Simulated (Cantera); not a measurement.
Input: 1 mol Si, 0.3 mol CO2, a varied amount of N2, held at 3.30 bar.

These are equilibrium values from Cantera (NASA tables, ideal gas, pure condensed phases), not measurements of a reactor. Candidate condensed phases: C, Si, SiC, SiO2, Si2N2O, Si3N4; 34 gas species. N2 is the only nitrogen source here; it is nearly inert below about 1500 K, so the nitride shown seldom forms there in practice. Mutual solubility and eutectic melting of coexisting phases are not modelled. The tables hold silica as quartz up to 1696 K and as liquid above; real silica turns to tridymite and cristobalite and melts near 1996 K. The numbers say what is thermodynamically allowed, not how fast it happens.

Question: What condenses at these points (T in K, n(N2) in mol): (1450, 19); (1375, 420); (1750, 660); (1075, 420); (1675, 170); (925, 19); (1675, 19)?

Answer: 
```tsv
T (K)	n(N2) in mol	condensed phases	Si condensed (%)
1450	19	C + Si2N2O	100.0
1375	420	C + Si2N2O	100.0
1750	660	Si2N2O + Si3N4	99.7
1075	420	C + Si2N2O	100.0
1675	170	C + Si2N2O + Si3N4	100.0
925	19	C + SiO2 + Si2N2O	100.0
1675	19	C + Si2N2O	100.0
```
